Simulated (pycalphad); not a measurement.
An equivalent pycalphad script:

```python
from pycalphad import Database, equilibrium, calculate, variables as v
import numpy as np
db = Database('COST507.tdb')
comps = ['HF', 'B', 'VA']
phases = ['B2M', 'BCC_A2', 'BETA_RHOMBO_B', 'BM', 'HCP_A3', 'LIQUID']
eq = equilibrium(db, comps, phases, {v.X('B'): 0.053, v.T: np.arange(3400, 499, -50), v.P: 101325, v.N: 1}, output=['HM', 'SM'])
```

All values are pycalphad results on the COST 507 light-alloy database (1999) (1 atm), not direct measurements. The data set is of 1999 and partly superseded. Amounts are mole fractions of atoms. Diffusion is slow at the low end, where real alloys seldom reach equilibrium.

Results at three of the temperatures:

```
T = 3000.00 K, P = 101325 Pa, N = 1 mol of atoms
G = -269195 J/mol, H = 121350 J/mol, S = 130.18 J/(mol K)  (SER reference)
chemical potentials (J/mol): Hf -266056, B -325287
phase             fraction      x(Hf)       x(B)
LIQUID              1.0000     0.9470     0.0530
```

```
T = 1900.00 K, P = 101325 Pa, N = 1 mol of atoms
G = -140733 J/mol, H = 42663 J/mol, S = 96.52 J/(mol K)  (SER reference)
chemical potentials (J/mol): Hf -137447, B -199455
phase             fraction      x(Hf)       x(B)
HCP_A3              0.9130     0.9896     0.0104
BM                  0.0870     0.5000     0.5000
```

```
T = 1250.00 K, P = 101325 Pa, N = 1 mol of atoms
G = -82707 J/mol, H = 19062 J/mol, S = 81.42 J/(mol K)  (SER reference)
chemical potentials (J/mol): Hf -77472, B -176256
phase             fraction      x(Hf)       x(B)
HCP_A3              0.8959     0.9989     0.0011
BM                  0.1041     0.5000     0.5000
```

Changes of the phase set, refined by bisection:

| T (K) | phases above | phases below |
|---|---|---|
| 2408.1 | LIQUID | BCC_A2 + LIQUID |
| 2153.7 | BCC_A2 + LIQUID | BCC_A2 + BM |
| 2063.8 | BCC_A2 + BM | BM + HCP_A3 |

Database names, with the compositions (at.%) that they take in these runs: BM: Hf 50 B 50. BCC_A2 is bcc; HCP_A3 is hcp.
